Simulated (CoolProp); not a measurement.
The fluid at 286.52 K and 0.0337 MPa flows at 0.35 m/s in a round tube of 1 mm bore and 0.25 µm roughness, fully developed (64/Re and Nu = 3.66 if laminar; Colebrook and Gnielinski if turbulent). The same conditions are run with several fluids, on thermodynamics alone (safety and materials aside).

Values from CoolProp's reference Helmholtz-energy equation of state of each fluid (R245fa: Akasaka 2015; R1234yf: Lemmon 2022; ethane: Bücker 2006; methane: Setzmann 1991; nitrogen: Span 2000).

| fluid | Reynolds number | Darcy friction factor | pressure drop (Pa/m) | heat-transfer coefficient (W/(m² K)) | mass flow (kg/h) |
|---|---|---|---|---|---|
| R245fa | 59.4 | 1.08 | 127 | 53.8 | 0.00190 |
| R1234yf | 47.9 | 1.34 | 133 | 47.2 | 0.00161 |
| ethane | 16.6 | 3.86 | 101 | 71.3 | 0.000422 |
| methane | 7.35 | 8.71 | 121 | 119 | 0.000225 |
| nitrogen | 8.04 | 7.96 | 193 | 91.4 | 0.000392 |

Transport values come from each fluid's own correlations; those of R245fa, R1234yf are estimates that may be off by 10 % or more.
